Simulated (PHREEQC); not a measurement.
Part of a PHREEQC output (ion-association model, wateq4f.dat) (species under 1e-09 mol/kgw left out):

```
Initial solution 1.

-----------------------------Solution composition------------------------------

	Elements           Molality       Moles

	K                 1.100e-02   1.100e-02
	S(6)              1.100e-02   1.100e-02

----------------------------Description of solution----------------------------

                                       pH  =   2.188      Charge balance
                                       pe  =   4.000
                        Activity of water  =   1.000
                 Ionic strength (mol/kgw)  =   2.506e-02
                       Mass of water (kg)  =   1.000e+00
                 Total alkalinity (eq/kg)  =  -1.100e-02
                       Temperature (°C)  =  36.00
                  Electrical balance (eq)  =   2.519e-15
 Percent error, 100*(Cat-|An|)/(Cat+|An|)  =   0.00
                               Iterations  =  10
                                  Total H  = 1.110234e+02
                                  Total O  = 5.555022e+01

----------------------------Distribution of species----------------------------

                                               Log       Log       Log    mole V
   Species          Molality    Activity  Molality  Activity     Gamma  cm³/mol

   H+              7.373e-03   6.481e-03    -2.132    -2.188    -0.056      0.00
   H2O             5.551e+01   9.995e-01     1.744    -0.000     0.000     18.13
K             1.100e-02
   K+              1.066e-02   9.087e-03    -1.972    -2.042    -0.069     (0)
   KSO4-           3.425e-04   2.954e-04    -3.465    -3.530    -0.064     (0)
S(6)          1.100e-02
   SO4-2           7.030e-03   3.845e-03    -2.153    -2.415    -0.262     (0)
   HSO4-           3.627e-03   3.111e-03    -2.440    -2.507    -0.067     (0)
   KSO4-           3.425e-04   2.954e-04    -3.465    -3.530    -0.064     (0)

------------------------------Saturation indices-------------------------------

  Phase               SI** log IAP   log K(309 K,   1 atm)

  H2(g)           -12.38    -15.57   -3.20  H2
  H2O(g)           -1.24     -0.00    1.24  H2O
  O2(g)           -54.85    -57.81   -2.96  O2

**For a gas, SI = log10(fugacity). Fugacity = pressure * phi / 1 atm.
  For ideal gases, phi = 1.
```

**Question.** What share of the S does its main species hold, and what mean charge does dissolved S carry?

**Answer.** SO4-2 holds 64 % of the S; over all its species the charge per S is -1.64.

No solid was allowed to form. Species that the database lacks are ignored. Away from 25 °C the constants follow the database's enthalpies or fits; those with neither stay at their 25 °C values. Rows of some solids may be left out of the saturation table. The pe isn't typed and stays at its default of 4, so the indices of metals, sulfur and redox gases mean little. Solids whose constants lack an enthalpy keep their 25 °C log K in the table.
